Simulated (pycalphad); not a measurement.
Source of the numbers: pycalphad with the COST 507 light-alloy database (1999); pressure 1 atm. The database dates from 1999; later assessments differ in places, in temperatures and in the compounds included. The system is extrapolated from its subsystems; higher-order compounds may be missing. Phase fractions are per mole of atoms.

Give the equilibrium state of Al-0.29Si-2.56Zr (at.%) at 1202 °C.


```
T = 1475.00 K, P = 101325 Pa, N = 1 mol of atoms
G = -84110 J/mol, H = 43167 J/mol, S = 86.29 J/(mol K)  (SER reference)
chemical potentials (J/mol): Al -81098, Si -136073, Zr -192532
phase             fraction      x(Al)      x(Si)      x(Zr)
LIQUID              0.9932     0.9730     0.0029     0.0241
AL3ZR               0.0068     0.7500       none     0.2500
```

Give the equilibrium state of Al-0.29Si-2.56Zr (at.%) at 452 °C.

FCC_A1, fraction 0.903, with 0.02 Si, 0.01 Zr at.%; AL3ZR, fraction 0.091, with no Si, 25.0 Zr at.%; SIZR, fraction 0.005, with 50.0 Si, 50.0 Zr at.%.

Database names, with the compositions (at.%) that they take in these runs: AL3ZR: Al 75 Zr 25; SIZR: Si 50 Zr 50. FCC_A1 is fcc. An entry "none" or "no" means that the model of the phase leaves that element out.
